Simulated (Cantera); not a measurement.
Source: NASA polynomial tables (part measured, part estimated), evaluated in Cantera. Values are per mole of reaction as written; species without (g) are pure solids or liquids, kept so even where they would boil at 1 bar. NbO: taken at fixed stoichiometry.

### Question
Between 300 and 1773 K, where is each reaction favourable under standard conditions?
- 3 H2(g) + 2 Nb2O5 ⇌ 3 H2O2(g) + 4 NbO

### Answer
- 3 H2(g) + 2 Nb2O5 ⇌ 3 H2O2(g) + 4 NbO: ΔG° is 1645 kJ at 300 K and 1415 kJ at 1773 K; it stays positive (K < 1). ΔH° is 1646 kJ and ΔS° 130 J/K at 1773 K.
